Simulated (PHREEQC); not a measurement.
Part of a PHREEQC output (ion-association model, phreeqc.dat) (species under 1e-09 mol/kgw left out):

```
Initial solution 1.

-----------------------------Solution composition------------------------------

	Elements           Molality       Moles

	Ca                3.820e-03   3.820e-03
	Cl                1.897e-03   1.897e-03
	Cu(2)             6.221e-05   6.221e-05
	K                 1.459e-03   1.459e-03
	Mg                3.021e-04   3.021e-04
	Na                1.352e-04   1.352e-04  Charge balance
	O(0)              2.915e-04   2.915e-04
	S(6)              4.949e-03   4.949e-03

----------------------------Description of solution----------------------------

                                       pH  =   3.090
                                       pe  =  10.200
    Specific Conductance (µS/cm,  91°C)  = 3656
                        Density (g/cm³)  =   0.96530
                               Volume (L)  =   1.03675
                        Activity of water  =   1.000
                 Ionic strength (mol/kgw)  =   1.510e-02
                       Mass of water (kg)  =   1.000e+00
                 Total alkalinity (eq/kg)  =  -1.830e-03
                       Temperature (°C)  =  91.00
                  Electrical balance (eq)  =   3.149e-15
 Percent error, 100*(Cat-|An|)/(Cat+|An|)  =   0.00
                               Iterations  =   6
                                  Total H  = 1.110143e+02
                                  Total O  = 5.552630e+01

---------------------------------Redox couples---------------------------------

	Redox couple             pe  Eh (volts)

	O(-2)/O(0)          12.9946      0.9389

----------------------------Distribution of species----------------------------

                                               Log       Log       Log    mole V
   Species          Molality    Activity  Molality  Activity     Gamma  cm³/mol

   H+              9.170e-04   8.128e-04    -3.038    -3.090    -0.052      0.00
   H2O             5.551e+01   9.998e-01     1.744    -0.000     0.000     18.68
Ca            3.820e-03
   Ca+2            2.996e-03   1.740e-03    -2.523    -2.759    -0.236    -18.84
   CaSO4           8.058e-04   8.087e-04    -3.094    -3.092     0.002      8.77
   CaHSO4+         1.872e-05   1.625e-05    -4.728    -4.789    -0.062     (0)
Cl            1.897e-03
   Cl-             1.895e-03   1.642e-03    -2.722    -2.785    -0.062     16.93
   CuCl+           1.953e-06   1.695e-06    -5.709    -5.771    -0.062     -7.96
   CuCl2           2.670e-09   2.680e-09    -8.573    -8.572     0.002     70.34
Cu(2)         6.221e-05
   Cu+2            4.625e-05   2.720e-05    -4.335    -4.565    -0.230    -28.49
   CuSO4           1.401e-05   1.406e-05    -4.854    -4.852     0.002     17.31
   CuCl+           1.953e-06   1.695e-06    -5.709    -5.771    -0.062     -7.96
   CuCl2           2.670e-09   2.680e-09    -8.573    -8.572     0.002     70.34
K             1.459e-03
   K+              1.415e-03   1.225e-03    -2.849    -2.912    -0.063     10.13
   KSO4-           4.408e-05   3.850e-05    -4.356    -4.415    -0.059     33.69
Mg            3.021e-04
   Mg+2            1.541e-04   9.044e-05    -3.812    -4.044    -0.231    -24.25
   MgSO4           1.481e-04   1.486e-04    -3.830    -3.828     0.002      7.12
Na            1.352e-04
   Na+             1.335e-04   1.162e-04    -3.874    -3.935    -0.060      0.36
   NaSO4-          1.637e-06   1.430e-06    -5.786    -5.845    -0.059      8.29
O(0)          2.915e-04
   O2              1.457e-04   1.462e-04    -3.836    -3.835     0.002     33.58
S(6)          4.949e-03
   SO4-2           3.021e-03   1.742e-03    -2.520    -2.759    -0.239     14.55
   HSO4-           8.948e-04   7.766e-04    -3.048    -3.110    -0.062     41.19
   CaSO4           8.058e-04   8.087e-04    -3.094    -3.092     0.002      8.77
   MgSO4           1.481e-04   1.486e-04    -3.830    -3.828     0.002      7.12
   KSO4-           4.408e-05   3.850e-05    -4.356    -4.415    -0.059     33.69
   CaHSO4+         1.872e-05   1.625e-05    -4.728    -4.789    -0.062     (0)
   CuSO4           1.401e-05   1.406e-05    -4.854    -4.852     0.002     17.31
   NaSO4-          1.637e-06   1.430e-06    -5.786    -5.845    -0.059      8.29

------------------------------Saturation indices-------------------------------

  Phase               SI** log IAP   log K(364 K,   1 atm)

  Gypsum           -0.72     -5.52   -4.80  CaSO4:2H2O
  H2(g)           -26.85    -29.96   -3.12  H2
  H2O(g)           -0.15     -0.00    0.15  H2O
  Halite           -8.33     -6.72    1.61  NaCl
  O2(g)            -0.72     -3.83   -3.11  O2
  Sylvite          -6.87     -5.70    1.17  KCl

**For a gas, SI = log10(fugacity). Fugacity = pressure * phi / 1 atm.
  For ideal gases, phi = 1.
```

**Question.** What share of the Ca does its main species hold, and what mean charge does dissolved Ca carry?

**Answer.** Ca+2 holds 78 % of the Ca; over all its species the charge per Ca is 1.57.

No solid was allowed to form. Away from 25 °C the constants follow the database's enthalpies or fits; those with neither stay at their 25 °C values. Rows of some solids may be left out of the saturation table. Solids whose constants lack an enthalpy keep their 25 °C log K in the table.
